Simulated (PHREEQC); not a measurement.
## Spent oxide etchant: speciation

A solution holds 16 mmol/kgw HF, 2.3 mmol/kgw H2SiF6 and 23 mmol/kgw H3PO4, at 25 °C. Closed to the air; pH follows from the charge balance.

Computed with PHREEQC (ion-association model, wateq4f.dat).

Each row changes one thing in this solution. Precipitation was switched off in this run.

| case | pH | ionic strength (mol/kgw) | H3PO4 (mol/kgw) | H2PO4- (mol/kgw) | F- (mol/kgw) | H2F2 (mol/kgw) | SI of Quartz (SiO2) |
|---|---|---|---|---|---|---|---|
| as made | 1.90 | 0.0165 | 0.0143 | 0.00869 | 0.000843 | 0.000515 | -2.68 |
| 0.0065 mol/kgw TMAH added | 2.05 | 0.0188 | 0.0123 | 0.0107 | 0.00118 | 0.000492 | (withheld) |
| HF from 0.016 to 0.0176 mol/kgw | (withheld) | 0.0165 | 0.0143 | 0.00866 | 0.000918 | 0.000616 | (withheld) |
| temperature from 25 to 60 °C | 1.95 | 0.0147 | 0.0156 | 0.00743 | 0.000546 | 0.000165 | (withheld) |
| 0.0064 mol/kgw Na2SO4 added | 1.95 | 0.0315 | 0.0134 | 0.00963 | 0.000995 | 0.000506 | (withheld) |

Some entries are withheld; supply them.


- 0.0065 mol/kgw TMAH added, SI of Quartz (SiO2): -2.94
- HF from 0.016 to 0.0176 mol/kgw, pH: 1.89
- HF from 0.016 to 0.0176 mol/kgw, SI of Quartz (SiO2): -2.91
- temperature from 25 to 60 °C, SI of Quartz (SiO2): -0.55
- 0.0064 mol/kgw Na2SO4 added, SI of Quartz (SiO2): -2.84

H3PO4, which wateq4f.dat lacks, is added to it with the constant of phreeqc.dat. Away from 25 °C the constants follow the database's enthalpies or fits; those with neither stay at their 25 °C values. SiF6-2 is the database's only silicon fluoride.
